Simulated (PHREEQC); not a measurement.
Part of a PHREEQC output (ion-association model, wateq4f.dat) (species under 1e-09 mol/kgw left out):

```
Initial solution 1.

-----------------------------Solution composition------------------------------

	Elements           Molality       Moles

	C(4)              2.400e-03   2.400e-03
	K                 4.800e-03   4.800e-03
	N(-3)             3.700e-02   3.700e-02
	Na                1.400e-03   1.400e-03
	Si                7.000e-04   7.000e-04

----------------------------Description of solution----------------------------

                                       pH  =  11.448      Charge balance
                                       pe  =   4.000
                        Activity of water  =   0.999
                 Ionic strength (mol/kgw)  =   8.924e-03
                       Mass of water (kg)  =   1.000e+00
                 Total alkalinity (eq/kg)  =   4.320e-02
                       Total CO2 (mol/kg)  =   2.400e-03
                       Temperature (°C)  =  15.00
                  Electrical balance (eq)  =  -2.964e-16
 Percent error, 100*(Cat-|An|)/(Cat+|An|)  =  -0.00
                               Iterations  =   9
                                  Total H  = 1.111276e+02
                                  Total O  = 5.551761e+01

----------------------------Distribution of species----------------------------

                                               Log       Log       Log    mole V
   Species          Molality    Activity  Molality  Activity     Gamma  cm³/mol

   OH-             1.395e-03   1.264e-03    -2.855    -2.898    -0.043     (0)
   H2O             5.551e+01   9.992e-01     1.744    -0.000     0.000     18.03
C(4)          2.400e-03
   CO3-2           2.217e-03   1.525e-03    -2.654    -2.817    -0.162     (0)
   HCO3-           1.600e-04   1.457e-04    -3.796    -3.837    -0.041     (0)
   NaCO3-          2.315e-05   2.108e-05    -4.635    -4.676    -0.041     (0)
   NaHCO3          1.023e-07   1.025e-07    -6.990    -6.989     0.001     (0)
   CO2             1.360e-09   1.363e-09    -8.867    -8.866     0.001     (0)
K             4.800e-03
   K+              4.800e-03   4.351e-03    -2.319    -2.361    -0.043     (0)
N(-3)         3.700e-02
   NH3             3.648e-02   3.648e-02    -1.438    -1.438     0.000     (0)
   NH4+            5.222e-04   4.741e-04    -3.282    -3.324    -0.042     (0)
Na            1.400e-03
   Na+             1.377e-03   1.251e-03    -2.861    -2.903    -0.042     (0)
   NaCO3-          2.315e-05   2.108e-05    -4.635    -4.676    -0.041     (0)
   NaHCO3          1.023e-07   1.025e-07    -6.990    -6.989     0.001     (0)
Si            7.000e-04
   H3SiO4-         6.703e-04   6.082e-04    -3.174    -3.216    -0.042     (0)
   H4SiO4          2.127e-05   2.131e-05    -4.672    -4.671     0.001     (0)
   H2SiO4-2        8.457e-06   5.817e-06    -5.073    -5.235    -0.162     (0)

------------------------------Saturation indices-------------------------------

  Phase               SI** log IAP   log K(288 K,   1 atm)

  Chalcedony       -1.00     -4.67   -3.67  SiO2
  CO2(g)           -7.52     -8.87   -1.34  CO2
  Cristobalite     -0.94     -4.67   -3.73  SiO2
  H2(g)           -30.90    -34.00   -3.11  H2
  H2O(g)           -1.78     -0.00    1.78  H2O
  Nahcolite        -6.10     -6.74   -0.64  NaHCO3
  Natron           -6.91     -8.63   -1.71  Na2CO3:10H2O
  NH3(g)           -3.42     -1.44    1.98  NH3
  O2(g)           -24.90    -27.72   -2.81  O2
  Quartz           -0.54     -4.67   -4.13  SiO2
  Silicagel        -1.54     -4.67   -3.13  SiO2
  SiO2(a)          -1.87     -4.67   -2.80  SiO2
  Thermonatrite    -8.82     -8.62    0.20  Na2CO3:H2O
  Trona           -15.02    -15.36   -0.34  NaHCO3:Na2CO3:2H2O

**For a gas, SI = log10(fugacity). Fugacity = pressure * phi / 1 atm.
  For ideal gases, phi = 1.
```

What share of the N does its main species hold, and what mean charge does dissolved N carry?

NH3 holds 99 % of the N; over all its species the charge per N is 0.01.

Precipitation was switched off in this run. Complexes and solids missing from the database can't appear. Rows of some solids may be left out of the saturation table. The pe isn't typed and stays at its default of 4, so the indices of metals, sulfur and redox gases mean little. Solids whose constants lack an enthalpy keep their 25 °C log K in the table.
